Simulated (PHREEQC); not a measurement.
A made-up water analysis in mg/kgw, 30 °C, pH 3.73, pe 8.3:

```tsv
constituent	mg/kgw
Na	158
K	161
Ca	152
Mg	73.2
Cl	23.4
S(6) as SO4	1240
Mn(2)	1.27
Cu(2)	0.295
Ba	11
```

Valence states are taken as typed.

Model: ion-association model, wateq4f.dat, run in PHREEQC.

ionic strength: 0.0343 mol/kgw
total alkalinity: -0.337 meq/kg
charge-balance error: -3.3 %

| species | molality | activity | log γ |
|---|---|---|---|
| SO4-2 | 0.00985 | 0.00501 | -0.293 |
| Na+ | 0.00670 | 0.00565 | -0.074 |
| K+ | 0.00397 | 0.00331 | -0.078 |
| Ca+2 | 0.00247 | 0.00128 | -0.286 |
| Mg+2 | 0.00178 | 0.000935 | -0.278 |
| CaSO4 | 0.00133 | 0.00134 | 0.003 |
| MgSO4 | 0.00124 | 0.00125 | 0.003 |
| Cl- | 0.000660 | 0.000552 | -0.078 |
| H+ | 0.000215 | 0.000186 | -0.062 |

No solid was allowed to form. The solution is supersaturated, for example in Barite, so a real one may precipitate; this is no full list. Complexes and solids missing from the database can't appear.
